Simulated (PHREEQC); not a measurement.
0.68 g of hydrous ferric oxide (600 m²/g; 0.2 weak and 0.005 strong sites per Fe, Dzombak-Morel constants, diffuse double layer) in 1 kg of water with 0.001 mol/kgw of an inert sodium salt and 0.092 mmol/kgw H3BO3 and 1.1 mmol/kgw NaAsO2, at 25 °C; the pH is set by adding NaOH or the inert anion's acid. No oxygen is let in. CO2 from the air is kept out. Nothing may precipitate in this run.

Equilibrium calculation in PHREEQC: ion-association model, wateq4f.dat.

```json
[
 {"pH": "3", "B sorbed (%)": "0.0", "As sorbed (%)": "90.1", "surface charge σ (C/m²)": "0.127", "surface potential ψ (mV)": "186"},
 {"pH": "3.67", "B sorbed (%)": "0.0", "As sorbed (%)": "96.1", "surface charge σ (C/m²)": "0.096", "surface potential ψ (mV)": "179"},
 {"pH": "4.33", "B sorbed (%)": "0.1", "As sorbed (%)": "97.9", "surface charge σ (C/m²)": "0.069", "surface potential ψ (mV)": "164"},
 {"pH": "5", "B sorbed (%)": "0.1", "As sorbed (%)": "98.5", "surface charge σ (C/m²)": "0.045", "surface potential ψ (mV)": "144"},
 {"pH": "5.67", "B sorbed (%)": "0.1", "As sorbed (%)": "98.7", "surface charge σ (C/m²)": "0.027", "surface potential ψ (mV)": "119"},
 {"pH": "6.33", "B sorbed (%)": "0.1", "As sorbed (%)": "98.8", "surface charge σ (C/m²)": "0.015", "surface potential ψ (mV)": "91"},
 {"pH": "7", "B sorbed (%)": "0.1", "As sorbed (%)": "98.8", "surface charge σ (C/m²)": "0.008", "surface potential ψ (mV)": "58"},
 {"pH": "7.67", "B sorbed (%)": "0.1", "As sorbed (%)": "98.8", "surface charge σ (C/m²)": "0.003", "surface potential ψ (mV)": "24"},
 {"pH": "8.33", "B sorbed (%)": "0.1", "As sorbed (%)": "98.7", "surface charge σ (C/m²)": "-0.001", "surface potential ψ (mV)": "-12"},
 {"pH": "9", "B sorbed (%)": "0.1", "As sorbed (%)": "98.1", "surface charge σ (C/m²)": "-0.006", "surface potential ψ (mV)": "-47"},
 {"pH": "9.67", "B sorbed (%)": "0.0", "As sorbed (%)": "95.4", "surface charge σ (C/m²)": "-0.012", "surface potential ψ (mV)": "-81"},
 {"pH": "10.33", "B sorbed (%)": "0.0", "As sorbed (%)": "86.4", "surface charge σ (C/m²)": "-0.024", "surface potential ψ (mV)": "-114"},
 {"pH": "11", "B sorbed (%)": "0.0", "As sorbed (%)": "65.1", "surface charge σ (C/m²)": "-0.050", "surface potential ψ (mV)": "-145"}
]
```

The oxide is taken as insoluble; below pH 4 it would dissolve.
